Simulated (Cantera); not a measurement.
Predominance diagram of Cu at 852 °C against the partial pressures of O₂ and F₂ (log10, bar). Cantera with NASA thermochemical tables; ideal gases at 1 bar, condensed phases pure. Candidates: Cu(s), CuF₂(l), CuO(s), Cu₂O(s). Only these pure phases compete in this equilibrium. 

Which phase is stable at these pairs, and which metal-bearing vapour leads over it? (-6.2, -14.6); (-6.2, -11.7); (-33.8, -8.8); (-40, -17.5); (-33.8, -35); (-18.5, -17.5); (-12.3, -2.9)


| log p(O₂) | log p(F₂) | phase | chief vapour | log p (bar) |
|---|---|---|---|---|
| -6.2 | -14.6 | CuF₂(l) | CuF₂ | -3.5 |
| -6.2 | -11.7 | CuF₂(l) | CuF₂ | -3.5 |
| -33.8 | -8.8 | CuF₂(l) | CuF₂ | -3.5 |
| -40 | -17.5 | Cu(s) | CuF | -3.6 |
| -33.8 | -35 | Cu(s) | Cu | -8.9 |
| -18.5 | -17.5 | Cu(s) | CuF | -3.6 |
| -12.3 | -2.9 | CuF₂(l) | CuF₂ | -3.5 |
